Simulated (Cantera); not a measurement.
A freely propagating, adiabatic, planar premixed flame of C2H6 : O2 : N2 = 1 : 3.76 : 14.2 (molar parts), equivalence ratio 0.93, unburnt at 650 K and 7500 Torr; mixture-averaged transport, grid criteria slope 0.08 and curve 0.16, no radiation.

Detailed kinetics in Cantera: GRI-Mech 3.0 (53 species, 325 reactions). Burning velocities carry a grid error of a few per cent, more on coarse grids.

Problem. Predict: laminar burning velocity; thermal thickness; peak x(CO); peak x(H2); peak x(CH3).

Solution. 
```
Property                     Result
------------------------  ---------
laminar burning velocity  87.8 cm/s
thermal thickness         0.0446 mm
peak x(CO)                   0.0498
peak x(H2)                   0.0126
peak x(CH3)                 0.00146
```
